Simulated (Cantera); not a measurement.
Cantera with NASA thermochemical tables; ideal gases at 1 bar, condensed phases pure. Values are per mole of reaction as written; species without (g) are pure solids or liquids, kept so even where they would boil at 1 bar.

Question: Between 300 and 1725 K, where is each reaction favourable under standard conditions?
- 4 Li₂O + N₂(g) = 8 Li(g) + 2 NO₂(g)

Answer: 
- 4 Li₂O + N₂(g) = 8 Li(g) + 2 NO₂(g): ΔG° is 3363 kJ at 300 K and 1686 kJ at 1725 K; it stays positive (K < 1). ΔH° is 3593 kJ and ΔS° 1106 J/K at 1725 K.
